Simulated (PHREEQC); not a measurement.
Part of a PHREEQC output (ion-association model, phreeqc.dat) (species under 1e-09 mol/kgw left out):

```
Initial solution 1.

-----------------------------Solution composition------------------------------

	Elements           Molality       Moles

	C(4)              7.228e-02   7.228e-02
	K                 1.440e-01   1.440e-01
	Na                2.000e-02   2.000e-02

----------------------------Description of solution----------------------------

                                       pH  =  12.484      Charge balance
                                       pe  =   4.000
    Specific Conductance (µS/cm,  15°C)  = 14098
                        Density (g/cm³)  =   1.00897
                               Volume (L)  =   1.00178
                        Activity of water  =   0.996
                 Ionic strength (mol/kgw)  =   2.286e-01
                       Mass of water (kg)  =   1.000e+00
                 Total alkalinity (eq/kg)  =   1.640e-01
                       Total CO2 (mol/kg)  =   7.228e-02
                       Temperature (°C)  =  15.00
                  Electrical balance (eq)  =  -1.906e-12
 Percent error, 100*(Cat-|An|)/(Cat+|An|)  =  -0.00
                               Iterations  =  10
                                  Total H  = 1.110324e+02
                                  Total O  = 5.574274e+01

----------------------------Distribution of species----------------------------

                                               Log       Log       Log    mole V
   Species          Molality    Activity  Molality  Activity     Gamma  cm³/mol

   OH-             1.969e-02   1.378e-02    -1.706    -1.861    -0.155     -3.99
   H2O             5.551e+01   9.957e-01     1.744    -0.002     0.000     18.03
C(4)          7.228e-02
   CO3-2           6.832e-02   2.062e-02    -1.165    -1.686    -0.520     -4.64
   NaCO3-          3.712e-03   2.765e-03    -2.430    -2.558    -0.128     -0.80
   HCO3-           2.446e-04   1.813e-04    -3.612    -3.742    -0.130     24.75
   NaHCO3          1.245e-06   1.312e-06    -5.905    -5.882     0.023      1.80
K             1.440e-01
   K+              1.440e-01   1.016e-01    -0.842    -0.993    -0.152      8.99
Na            2.000e-02
   Na+             1.629e-02   1.214e-02    -1.788    -1.916    -0.128     -1.47
   NaCO3-          3.712e-03   2.765e-03    -2.430    -2.558    -0.128     -0.80
   NaHCO3          1.245e-06   1.312e-06    -5.905    -5.882     0.023      1.80

------------------------------Saturation indices-------------------------------

  Phase               SI** log IAP   log K(288 K,   1 atm)

  CO2(g)           -8.46     -9.81   -1.34  CO2
  H2(g)           -33.00    -36.07   -3.07  H2
  H2O(g)           -1.77     -0.00    1.77  H2O
  O2(g)           -20.76    -23.58   -2.81  O2

**For a gas, SI = log10(fugacity). Fugacity = pressure * phi / 1 atm.
  For ideal gases, phi = 1.
```

What share of the C does its main species hold, and what mean charge does dissolved C carry?

CO3-2 holds 95 % of the C; over all its species the charge per C is -1.95.

No solid was allowed to form. Rows of some solids may be left out of the saturation table. The pe isn't typed and stays at its default of 4, so the indices of metals, sulfur and redox gases mean little. Solids whose constants lack an enthalpy keep their 25 °C log K in the table.
